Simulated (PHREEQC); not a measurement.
PHREEQC input (ion-association model, phreeqc.dat):

```
SOLUTION 1
  temp 20
  units mg/kgw
  pH 3.8
  pe 9.2
  Na 80.8 charge
  K 30.4
  Ca 26.7
  Mg 11.2
  Cl 10.2
  S(6) 321 as SO4
  Si 0.193 as SiO2
END
```

Output (species under 1e-08 mol/kgw left out):

```
Initial solution 1.

-----------------------------Solution composition------------------------------

	Elements           Molality       Moles

	Ca                6.662e-04   6.662e-04
	Cl                2.877e-04   2.877e-04
	K                 7.775e-04   7.775e-04
	Mg                4.607e-04   4.607e-04
	Na                3.735e-03   3.735e-03  Charge balance
	S(6)              3.342e-03   3.342e-03
	Si                3.212e-06   3.212e-06

----------------------------Description of solution----------------------------

                                       pH  =   3.800
                                       pe  =   9.200
    Specific Conductance (µS/cm,  20°C)  = 725
                        Density (g/cm³)  =   0.99865
                               Volume (L)  =   1.00184
                        Activity of water  =   1.000
                 Ionic strength (mol/kgw)  =   1.038e-02
                       Mass of water (kg)  =   1.000e+00
                 Total alkalinity (eq/kg)  =  -2.048e-04
                       Temperature (°C)  =  20.00
                  Electrical balance (eq)  =   3.529e-11
 Percent error, 100*(Cat-|An|)/(Cat+|An|)  =   0.00
                               Iterations  =   8
                                  Total H  = 1.110127e+02
                                  Total O  = 5.551960e+01

----------------------------Distribution of species----------------------------

                                               Log       Log       Log    mole V
   Species          Molality    Activity  Molality  Activity     Gamma  cm³/mol

   H+              1.736e-04   1.585e-04    -3.760    -3.800    -0.040      0.00
   H2O             5.551e+01   9.998e-01     1.744    -0.000     0.000     18.05
Ca            6.662e-04
   Ca+2            5.412e-04   3.617e-04    -3.267    -3.442    -0.175    -17.99
   CaSO4           1.249e-04   1.252e-04    -3.904    -3.903     0.001      7.30
   CaHSO4+         1.351e-07   1.217e-07    -6.869    -6.915    -0.045     (0)
Cl            2.877e-04
   Cl-             2.877e-04   2.589e-04    -3.541    -3.587    -0.046     17.97
K             7.775e-04
   K+              7.675e-04   6.904e-04    -3.115    -3.161    -0.046      8.90
   KSO4-           9.922e-06   8.973e-06    -5.003    -5.047    -0.044     34.03
Mg            4.607e-04
   Mg+2            3.602e-04   2.423e-04    -3.443    -3.616    -0.172    -21.43
   MgSO4           1.005e-04   1.007e-04    -3.998    -3.997     0.001      5.63
Na            3.735e-03
   Na+             3.699e-03   3.338e-03    -2.432    -2.476    -0.045     -1.66
   NaSO4-          3.621e-05   3.275e-05    -4.441    -4.485    -0.044     14.46
S(6)          3.342e-03
   SO4-2           3.039e-03   2.021e-03    -2.517    -2.694    -0.177     14.05
   CaSO4           1.249e-04   1.252e-04    -3.904    -3.903     0.001      7.30
   MgSO4           1.005e-04   1.007e-04    -3.998    -3.997     0.001      5.63
   NaSO4-          3.621e-05   3.275e-05    -4.441    -4.485    -0.044     14.46
   HSO4-           3.106e-05   2.799e-05    -4.508    -4.553    -0.045     39.97
   KSO4-           9.922e-06   8.973e-06    -5.003    -5.047    -0.044     34.03
   CaHSO4+         1.351e-07   1.217e-07    -6.869    -6.915    -0.045     (0)
Si            3.212e-06
   H4SiO4          3.212e-06   3.220e-06    -5.493    -5.492     0.001     52.53

------------------------------Saturation indices-------------------------------

  Phase               SI** log IAP   log K(293 K,   1 atm)

  Chalcedony       -1.88     -5.49   -3.61  SiO2
  Chrysotile      -31.86      0.97   32.83  Mg3Si2O5(OH)4
  Gypsum           -1.55     -6.14   -4.58  CaSO4:2H2O
  H2(g)           -26.04    -29.13   -3.09  H2
  H2O(g)           -1.63     -0.00    1.63  H2O
  Halite           -7.63     -6.06    1.57  NaCl
  O2(g)           -32.91    -35.77   -2.85  O2
  Quartz           -1.44     -5.49   -4.06  SiO2
  Sepiolite       -24.40     -8.51   15.89  Mg2Si3O7.5OH:3H2O
  Sepiolite(d)    -27.17     -8.51   18.66  Mg2Si3O7.5OH:3H2O
  SiO2(a)          -2.74     -5.49   -2.75  SiO2
  Sylvite          -7.62     -6.75    0.87  KCl
  Talc            -31.99    -10.02   21.98  Mg3Si4O10(OH)2

**For a gas, SI = log10(fugacity). Fugacity = pressure * phi / 1 atm.
  For ideal gases, phi = 1.
```

This is a speciation only: nothing precipitates in the calculation. Rows of some solids may be left out of the saturation table.
